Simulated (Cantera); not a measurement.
A freely propagating, adiabatic, planar premixed flame of C2H4 : O2 : N2 = 1 : 2.31 : 6.69 (molar parts), equivalence ratio 1.3, unburnt at 425 K and 0.140 bar; mixture-averaged transport, grid criteria slope 0.08 and curve 0.16, no radiation.

Detailed kinetics in Cantera: GRI-Mech 3.0 (53 species, 325 reactions). GRI-Mech 3.0 was tuned for natural gas; its chemistry of ethylene as a main component is partial and can be far from experiment. Burning velocities carry a grid error of a few per cent, more on coarse grids.

x: mole fraction of selected species; z is measured from the peak of heat release.

```
z (mm)  T (K)  u (m/s)    x C2H4     x O2     x HO2     x NO     x CH3   x H2O2
------  -----  -------  --------  -------  --------  -------  --------  -------
-3.74     425     2.30    0.1000    0.231   2.33e-8    <1e-8     <1e-8    <1e-8
-2.49     425     2.31    0.0999    0.231   7.20e-7    <1e-8   6.11e-8  3.10e-8
-1.87     426     2.32    0.0997    0.230   5.14e-6    <1e-8   3.93e-7  2.51e-7
-1.25     439     2.40    0.0988    0.228   5.55e-5  1.26e-8   5.37e-6  3.42e-6
-0.623    805     4.53    0.0825    0.197  0.000527  7.77e-7  0.000714  3.39e-5
-0.312      …     7.53         …        …         …        …         …        …
0        1749     10.4    0.0179   0.0920  0.000352  9.64e-6   0.00220  4.17e-6
0.312    2045     12.4         …        …         …        …         …        …
0.623    2184     13.3  0.000251   0.0319   1.15e-5  3.73e-5  0.000416  1.76e-7
1.25     2241     13.6   5.86e-7   0.0159   8.64e-7  5.98e-5   1.23e-5  2.70e-8
2.49     2258     13.6     <1e-8   0.0108   5.59e-7  7.30e-5     <1e-8  2.26e-8
4.98     2268     13.7     <1e-8  0.00983   5.28e-7  8.17e-5     <1e-8  2.16e-8
9.97     2280     13.7     <1e-8  0.00949   5.25e-7  9.72e-5     <1e-8  2.12e-8
```

Complete the blanks.


- -0.312, T (K): 1298
- -0.312, x C2H4: 0.0515
- -0.312, x O2: 0.146
- -0.312, x HO2: 0.000806
- -0.312, x NO: 3.25e-6
- -0.312, x CH3: 0.00178
- -0.312, x H2O2: 4.02e-5
- 0.312, x C2H4: 0.00297
- 0.312, x O2: 0.0537
- 0.312, x HO2: 7.00e-5
- 0.312, x NO: 2.18e-5
- 0.312, x CH3: 0.00129
- 0.312, x H2O2: 8.32e-7
